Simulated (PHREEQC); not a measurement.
Predominance of Ca at 25 °C: total Ca 3e-05 mol/kgw, Cl 0.027, in an inert sodium salt; pH is set by adding NaOH or an inert acid, and the ionic strength runs from 0.18 to 0.80 mol/kgw over the map. No CO2 enters from the air. The second axis is log10 of total P in mol/kgw; Ca is present as Ca, under 0.21 atm of O2. Solids allowed: Portlandite, Hydroxyapatite. Others were left out.  Each point names the form that holds most of the Ca.

Computed with PHREEQC (ion-association model, wateq4f.dat).

```
log total P | pH from 4 to 13 in steps of 0.75
  -1.2 | 1 1 1 1 3 3 2 2 2 2 2 2 2
  -1.7 | 1 1 1 1 1 1 2 2 2 2 2 2 2
  -2.2 | 1 1 1 1 1 1 2 2 2 2 2 2 2
  -2.7 | 1 1 1 1 1 1 2 2 2 2 2 2 2
  -3.2 | 1 1 1 1 1 1 1 2 2 2 2 2 2
  -3.7 | 1 1 1 1 1 1 1 2 2 2 2 2 2
  -4.2 | 1 1 1 1 1 1 1 1 2 2 2 2 2
  -4.7 | 1 1 1 1 1 1 1 1 2 2 2 2 2
  -5.2 | 1 1 1 1 1 1 1 1 1 1 1 1 1
  -5.7 | 1 1 1 1 1 1 1 1 1 1 1 1 1
  -6.2 | 1 1 1 1 1 1 1 1 1 1 1 1 1
  -6.7 | 1 1 1 1 1 1 1 1 1 1 1 1 1
  -7.2 | 1 1 1 1 1 1 1 1 1 1 1 1 1
```

Key: 1 = Ca+2, 2 = Hydroxyapatite (solid), 3 = CaHPO4 (aq).

Phases and species missing from the database can't appear, and slow reactions may keep a real system off this map. H3PO4, which wateq4f.dat lacks, is added to it with the constant of phreeqc.dat.
